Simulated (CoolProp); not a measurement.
A single-stage vapour-compression cycle with CHF3 (R23): evaporating at 195.15 K (dew point), condensing at 218.15 K (bubble point), superheat 10 K, subcooling 5 K, compressor efficiency 0.9, no pressure losses. Each further row changes one setting.

Model: reference Helmholtz-energy equation of state, Penoncello 2003, in CoolProp.

```tsv
case	cooling COP	pressure ratio	discharge temperature (K)	refrigerating effect (kJ/kg)	volumetric capacity (kJ/m³)
as stated	6.83	3.06	258.5	220	1200
evaporating temperature 200.15 K	9.16	2.34	250.7	222	1550
condensing temperature 213.15 K	8.93	2.45	247.4	227	1230
subcooling 10 K	7.03	3.06	258.5	227	1230
superheat 20 K	6.67	3.06	270.1	227	1170
compressor efficiency 0.8	6.07	3.06	264.0	220	1200
```
